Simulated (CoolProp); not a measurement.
The fluid at 293.15 K and 0.00805 MPa flows at 8.5 m/s in a round tube of 100 mm bore and 15 µm roughness, fully developed (64/Re and Nu = 3.66 if laminar; Colebrook and Gnielinski if turbulent). The same conditions are run with several fluids, on thermodynamics alone (safety and materials aside).

The numbers come from the reference Helmholtz-energy equation of state of each fluid (benzene: Thol 2012; R1234yf: Lemmon 2022; R143a: Lemmon and Jacobsen 2000; R22: Kamei 1995; sulfur hexafluoride: Guder 2009) in CoolProp.

Rank benzene, R1234yf, R143a, R22, sulfur hexafluoride by Reynolds number, highest first.

benzene (29600), sulfur hexafluoride (27400), R1234yf (26300), R143a (21600), R22 (17900)

```tsv
fluid	Darcy friction factor	pressure drop (Pa/m)	heat-transfer coefficient (W/(m² K))	mass flow (kg/h)
benzene	0.0240	2.24	7.45	62.3
R1234yf	0.0246	3.35	9.28	90.7
R143a	0.0257	2.58	7.88	66.8
R22	0.0269	2.78	5.59	68.7
sulfur hexafluoride	0.0244	4.25	8.85	116
```

Transport values come from each fluid's own correlations; those of R1234yf, R143a, R22 are estimates that may be off by 10 % or more.
